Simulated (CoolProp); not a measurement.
The fluid at 298.15 K and 0.123 MPa flows at 0.09 m/s in a round tube of 4.6 mm bore and 0.25 µm roughness, fully developed (64/Re and Nu = 3.66 if laminar; Colebrook and Gnielinski if turbulent). The same conditions are run with several fluids, on thermodynamics alone (safety and materials aside).

The numbers come from the reference Helmholtz-energy equation of state of each fluid (normal hydrogen: Leachman 2009; CH2F2 (R32): Tillner-Roth 1997; CF4 (R14): Platzer 1990; R124: de Vries 1995; R1234yf: Lemmon 2022) in CoolProp. The equations of Platzer and Polt are older, rougher fits.

```
fluid            Reynolds number  Darcy friction factor  pressure drop (Pa/m)  heat-transfer coefficient (W/(m² K))  mass flow (kg/h)
---------------  ---------------  ---------------------  --------------------  ------------------------------------  ----------------
normal hydrogen             4.65                   13.8                  1.21                                   148          0.000538
CH2F2 (R32)                 81.2                  0.788                  1.82                                  10.9            0.0141
CF4 (R14)                    105                  0.608                  2.35                                  12.7            0.0236
R124                         225                  0.285                  1.76                                  10.5            0.0377
R1234yf                      194                  0.329                  1.69                                  11.0            0.0313
```

Transport values come from each fluid's own correlations; those of CH2F2 (R32), CF4 (R14), R124, R1234yf are estimates that may be off by 10 % or more.
